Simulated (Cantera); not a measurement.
Input (Python, Cantera) and output of one run.

```python
import numpy as np
import cantera as ct

gas_names = """
    O2 H2O
""".split()
cond_names = """
    Fe(c) FeO(s) Fe2O3(s) Fe3O4(s)
""".split()


# ... load() reads the species with a 1 bar reference pressure and builds the phases ...
species = {s.name: s for s in load("nasa_gas.yaml", gas_names) + load("nasa_condensed.yaml", cond_names)}
T = 1550
g = {n: (s.thermo.h(T) - T * s.thermo.s(T)) / (ct.gas_constant * T * np.log(10)) for n, s in species.items()}
valid = cond_names  # the entries whose range holds T


def stable(la, lb):
    # potentials (over RT ln 10) of the two non-metals from log10 p(O2) and log10 p(H2O) in bar
    mu = {}
    mu["O"] = (g["O2"] + la) / 2
    mu["H"] = (g["H2O"] + lb - 1 * mu["O"]) / 2
    cost = {}
    for n in valid:
        c = species[n].composition
        cost[n] = (g[n] - sum(c.get(e, 0) * m for e, m in mu.items())) / c["Fe"]
    return min(cost, key=cost.get)


results = []
for lb in [0, -1, -2, -3, -4, -5, -6, -7, -8, -9, -10, -11, -12, -13, -14]:
    row = [stable(la, lb) for la in [-24, -22.9, -21.7, -20.6, -19.5, -18.3, -17.2, -16, -14.9, -13.8, -12.6, -11.5, -10.4, -9.2, -8.1, -7, -5.8, -4.7, -3.5, -2.4, -1.3, -0.1, 1]]
    results.append(row)
    print(f"{lb:6.1f}  " + " ".join(f"{valid.index(n):x}" for n in row))
print("key: " + ", ".join(f"{i:x} {n}" for i, n in enumerate(valid)))
```

Result:

```
   0.0  0 0 0 0 0 0 0 0 0 0 0 1 1 1 1 3 3 3 3 3 2 2 2
  -1.0  0 0 0 0 0 0 0 0 0 0 0 1 1 1 1 3 3 3 3 3 2 2 2
  -2.0  0 0 0 0 0 0 0 0 0 0 0 1 1 1 1 3 3 3 3 3 2 2 2
  -3.0  0 0 0 0 0 0 0 0 0 0 0 1 1 1 1 3 3 3 3 3 2 2 2
  -4.0  0 0 0 0 0 0 0 0 0 0 0 1 1 1 1 3 3 3 3 3 2 2 2
  -5.0  0 0 0 0 0 0 0 0 0 0 0 1 1 1 1 3 3 3 3 3 2 2 2
  -6.0  0 0 0 0 0 0 0 0 0 0 0 1 1 1 1 3 3 3 3 3 2 2 2
  -7.0  0 0 0 0 0 0 0 0 0 0 0 1 1 1 1 3 3 3 3 3 2 2 2
  -8.0  0 0 0 0 0 0 0 0 0 0 0 1 1 1 1 3 3 3 3 3 2 2 2
  -9.0  0 0 0 0 0 0 0 0 0 0 0 1 1 1 1 3 3 3 3 3 2 2 2
 -10.0  0 0 0 0 0 0 0 0 0 0 0 1 1 1 1 3 3 3 3 3 2 2 2
 -11.0  0 0 0 0 0 0 0 0 0 0 0 1 1 1 1 3 3 3 3 3 2 2 2
 -12.0  0 0 0 0 0 0 0 0 0 0 0 1 1 1 1 3 3 3 3 3 2 2 2
 -13.0  0 0 0 0 0 0 0 0 0 0 0 1 1 1 1 3 3 3 3 3 2 2 2
 -14.0  0 0 0 0 0 0 0 0 0 0 0 1 1 1 1 3 3 3 3 3 2 2 2
key: 0 Fe(c), 1 FeO(s), 2 Fe2O3(s), 3 Fe3O4(s)
```

Standard-state values (1 bar) from the NASA 1993 polynomials, evaluated with Cantera. FeO: taken at fixed stoichiometry. Part of the grid cannot be reached: there another gas would pass 10 bar, or a non-metal would condense.
